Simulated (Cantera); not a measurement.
Input: 1 mol SiCl₄, 0.17 mol O₃, a varied amount of H₂, at 0.00170 bar.

Method: chemical equilibrium by Gibbs-energy minimisation in Cantera with the NASA 1993 tables (ideal gas, pure condensed phases). Candidate condensed phases: H₂O, Si, SiO₂; 30 gas species. The tables' values for SiCl₃ are old estimates. The tables hold silica as quartz up to 1696 K and as liquid above; real silica turns to tridymite and cristobalite and melts near 1996 K. The numbers say what is thermodynamically allowed, not how fast it happens.

Stable condensed phases, one row left out:

```
T in K \ n(H₂) in mol
         3.1 5.3 7.6 9.9  12  14  17  19  21
   1775    A   A   A   A   A   A   A   A   A
   1725    A   A   A   A   A   A   A   A   A
   1675    A   A   A   A   A   A   A   A   A
   1625    A   A   A   A   A   A   A   A   A
   1575    A   A   A   A   A   A   A   A   A
   1525    B   A   A   A   A   A   A   A   A
   1475    B   B   A   A   A   A   A   A   A
   1425    B   B   B   B   B   A   A   A   A
   1325    B   B   B   B   B   B   B   B   B
   1275    B   B   B   B   B   B   B   B   B
   1225    B   B   B   B   B   B   B   B   B
```

A: gas only; B: SiO₂.

**Question.** Give the row for 1375 K.

**Answer.** 3.1: SiO₂; 5.3: SiO₂; 7.6: SiO₂; 9.9: SiO₂; 12: SiO₂; 14: SiO₂; 17: SiO₂; 19: SiO₂; 21: SiO₂.
